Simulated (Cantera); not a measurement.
Source: NASA polynomial tables (part measured, part estimated), evaluated in Cantera. Values are per mole of reaction as written; species without (g) are pure solids or liquids, kept so even where they would boil at 1 bar.

Problem. Between 423 and 548 K, where is each reaction favourable under standard conditions?
- 2 HCl(g) + TiCl2 = H2(g) + TiCl4

Solution. 
- 2 HCl(g) + TiCl2 = H2(g) + TiCl4: ΔG° is -72 kJ at 423 K and -65 kJ at 548 K; it stays negative (K > 1). ΔH° is -93 kJ and ΔS° -52 J/K at 548 K.
